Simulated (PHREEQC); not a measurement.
Part of a PHREEQC output (ion-association model, wateq4f.dat) (species under 1e-09 mol/kgw left out):

```
Initial solution 1.

-----------------------------Solution composition------------------------------

	Elements           Molality       Moles

	Cl                9.900e-02   9.900e-02
	F                 1.400e-04   1.400e-04
	K                 4.100e-03   4.100e-03
	N(-3)             7.700e-02   7.700e-02
	Na                2.214e-02   2.214e-02

----------------------------Description of solution----------------------------

                                       pH  =   8.101      Charge balance
                                       pe  =   4.000
                        Activity of water  =   0.997
                 Ionic strength (mol/kgw)  =   9.914e-02
                       Mass of water (kg)  =   1.000e+00
                 Total alkalinity (eq/kg)  =   4.100e-03
                       Temperature (°C)  =  25.00
                  Electrical balance (eq)  =   1.432e-18
 Percent error, 100*(Cat-|An|)/(Cat+|An|)  =   0.00
                               Iterations  =   9
                                  Total H  = 1.113163e+02
                                  Total O  = 5.550622e+01

----------------------------Distribution of species----------------------------

                                               Log       Log       Log    mole V
   Species          Molality    Activity  Molality  Activity     Gamma  cm³/mol

   OH-             1.652e-06   1.259e-06    -5.782    -5.900    -0.118     (0)
   H+              9.596e-09   7.924e-09    -8.018    -8.101    -0.083      0.00
   H2O             5.551e+01   9.966e-01     1.744    -0.001     0.000     18.07
Cl            9.900e-02
   Cl-             9.900e-02   7.572e-02    -1.004    -1.121    -0.116     (0)
F             1.400e-04
   F-              1.390e-04   1.059e-04    -3.857    -3.975    -0.118     (0)
   NaF             1.033e-06   1.057e-06    -5.986    -5.976     0.010     (0)
   HF              1.230e-09   1.259e-09    -8.910    -8.900     0.010     (0)
K             4.100e-03
   K+              4.100e-03   3.136e-03    -2.387    -2.504    -0.116     (0)
N(-3)         7.700e-02
   NH4+            7.290e-02   5.699e-02    -1.137    -1.244    -0.107     (0)
   NH3             4.098e-03   4.098e-03    -2.387    -2.387     0.000     (0)
Na            2.214e-02
   Na+             2.214e-02   1.734e-02    -1.655    -1.761    -0.106     (0)
   NaF             1.033e-06   1.057e-06    -5.986    -5.976     0.010     (0)

------------------------------Saturation indices-------------------------------

  Phase               SI** log IAP   log K(298 K,   1 atm)

  H2(g)           -24.20    -27.35   -3.15  H2
  H2O(g)           -1.51     -0.00    1.51  H2O
  Halite           -4.46     -2.88    1.58  NaCl
  NH3(g)           -4.16     -2.39    1.77  NH3
  O2(g)           -34.79    -37.68   -2.89  O2

**For a gas, SI = log10(fugacity). Fugacity = pressure * phi / 1 atm.
  For ideal gases, phi = 1.
```

### Question
What share of the N does its main species hold, and what mean charge does dissolved N carry?

### Answer
NH4+ holds 95 % of the N; over all its species the charge per N is 0.95.

No solid was allowed to form. Rows of some solids may be left out of the saturation table. The pe isn't typed and stays at its default of 4, so the indices of metals, sulfur and redox gases mean little.
